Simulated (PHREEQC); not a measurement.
Part of a PHREEQC output (ion-association model, phreeqc.dat) (species under 1e-09 mol/kgw left out):

```
Initial solution 1.

-----------------------------Solution composition------------------------------

	Elements           Molality       Moles

	B                 2.300e-04   2.300e-04
	C(4)              4.600e-02   4.600e-02
	K                 9.400e-02   9.400e-02
	N(5)              2.000e-03   2.000e-03

----------------------------Description of solution----------------------------

                                       pH  =  11.332      Charge balance
                                       pe  =   4.000
    Specific Conductance (µS/cm,  20°C)  = 9180
                        Density (g/cm³)  =   1.00403
                               Volume (L)  =   1.00257
                        Activity of water  =   0.998
                 Ionic strength (mol/kgw)  =   1.378e-01
                       Mass of water (kg)  =   1.000e+00
                 Total alkalinity (eq/kg)  =   9.200e-02
                       Total CO2 (mol/kg)  =   4.600e-02
                       Temperature (°C)  =  20.00
                  Electrical balance (eq)  =  -3.600e-17
 Percent error, 100*(Cat-|An|)/(Cat+|An|)  =  -0.00
                               Iterations  =   9
                                  Total H  = 1.110171e+02
                                  Total O  = 5.565289e+01

----------------------------Distribution of species----------------------------

                                               Log       Log       Log    mole V
   Species          Molality    Activity  Molality  Activity     Gamma  cm³/mol

   OH-             1.985e-03   1.466e-03    -2.702    -2.834    -0.132     -3.87
   H2O             5.551e+01   9.975e-01     1.744    -0.001     0.000     18.05
B             2.300e-04
   H2BO3-          2.285e-04   1.749e-04    -3.641    -3.757    -0.116     (0)
   H3BO3           1.505e-06   1.554e-06    -5.822    -5.809     0.014     38.83
C(4)          4.600e-02
   CO3-2           4.379e-02   1.542e-02    -1.359    -1.812    -0.453     -4.41
   HCO3-           2.214e-03   1.705e-03    -2.655    -2.768    -0.113     24.92
   CO2             1.859e-08   1.918e-08    -7.731    -7.717     0.014     34.19
K             9.400e-02
   K+              9.400e-02   6.975e-02    -1.027    -1.156    -0.130      9.11
N(5)          2.000e-03
   NO3-            2.000e-03   1.457e-03    -2.699    -2.837    -0.138     29.30

------------------------------Saturation indices-------------------------------

  Phase               SI** log IAP   log K(293 K,   1 atm)

  CO2(g)           -6.31     -7.72   -1.41  CO2
  H2(g)           -30.70    -33.79   -3.09  H2
  H2O(g)           -1.63     -0.00    1.63  H2O
  O2(g)           -23.59    -26.44   -2.85  O2

**For a gas, SI = log10(fugacity). Fugacity = pressure * phi / 1 atm.
  For ideal gases, phi = 1.
```

Q: What share of the C does its main species hold, and what mean charge does dissolved C carry?

A: CO3-2 holds 95 % of the C; over all its species the charge per C is -1.95.

Precipitation was switched off in this run. Rows of some solids may be left out of the saturation table. The pe isn't typed and stays at its default of 4, so the indices of metals, sulfur and redox gases mean little.
